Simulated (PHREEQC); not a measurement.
Part of a PHREEQC output (Pitzer model, pitzer.dat) (species under 1e-09 mol/kgw left out):

```
Initial solution 1.

-----------------------------Solution composition------------------------------

	Elements           Molality       Moles

	C(4)              2.300e-03   2.300e-03
	Cl                2.300e-02   2.300e-02
	Na                2.530e-02   2.530e-02
	S(6)              1.600e-02   1.600e-02

----------------------------Description of solution----------------------------

                                       pH  =   1.739      Charge balance
                                       pe  =   4.000
    Specific Conductance (µS/cm,  25°C)  = 10751
                        Density (g/cm³)  =   0.99920
                               Volume (L)  =   1.00386
                        Activity of water  =   0.999
                 Ionic strength (mol/kgw)  =   5.647e-02
                       Mass of water (kg)  =   1.000e+00
                 Total alkalinity (eq/kg)  =  -2.970e-02
                       Total CO2 (mol/kg)  =   2.300e-03
                       Temperature (°C)  =  25.00
                  Electrical balance (eq)  =  -1.026e-12
 Percent error, 100*(Cat-|An|)/(Cat+|An|)  =  -0.00
                               Iterations  =  15
                         Gamma iterations  =   3
                      Osmotic coefficient  =   0.92094
                         Density of water  =   0.99704
                                  Total H  = 1.110421e+02
                                  Total O  = 5.557482e+01

----------------------------Distribution of species----------------------------

                                                    MacInnes  MacInnes
                                MacInnes       Log       Log       Log    mole V
   Species          Molality    Activity  Molality  Activity     Gamma  cm³/mol

   H+              2.243e-02   1.825e-02    -1.649    -1.739    -0.090      0.00
   H2O             5.551e+01   9.985e-01     1.744    -0.001     0.000     18.07
C(4)          2.300e-03
   CO2             2.300e-03   2.312e-03    -2.638    -2.636     0.002     34.43
   HCO3-           6.804e-08   5.763e-08    -7.167    -7.239    -0.072     25.03
Cl            2.300e-02
   Cl-             2.300e-02   1.857e-02    -1.638    -1.731    -0.093     18.27
Na            2.530e-02
   Na+             2.530e-02   2.064e-02    -1.597    -1.685    -0.088     -1.19
S(6)          1.600e-02
   SO4-2           8.733e-03   3.416e-03    -2.059    -2.467    -0.408     15.43
   HSO4-           7.267e-03   5.938e-03    -2.139    -2.226    -0.088     40.47

------------------------------Saturation indices-------------------------------

  Phase               SI** log IAP   log K(298 K,   1 atm)

  Burkeite        -30.11    -30.88   -0.77  Na6CO3(SO4)2
  CO2(g)           -1.17     -2.64   -1.47  CO2
  H2O(g)           -1.50     -0.00    1.50  H2O
  Halite           -5.00     -3.42    1.58  NaCl
  Mirabilite       -4.60     -5.84   -1.24  Na2SO4:10H2O
  Nahcolite        -8.52    -19.26  -10.74  NaHCO3
  Natron          -18.39    -19.22   -0.82  Na2CO3:10H2O
  Thenardite       -5.54     -5.84   -0.30  Na2SO4
  Trona           -27.09    -38.48  -11.38  Na3H(CO3)2:2H2O

**For a gas, SI = log10(fugacity). Fugacity = pressure * phi / 1 atm.
  For ideal gases, phi = 1.
```

**Question.** What share of the S does its main species hold, and what mean charge does dissolved S carry?

**Answer.** SO4-2 holds 55 % of the S; over all its species the charge per S is -1.55.

No solid was allowed to form. Complexes and solids missing from the database can't appear. Rows of some solids may be left out of the saturation table. The pe isn't typed and stays at its default of 4, so the indices of metals, sulfur and redox gases mean little.
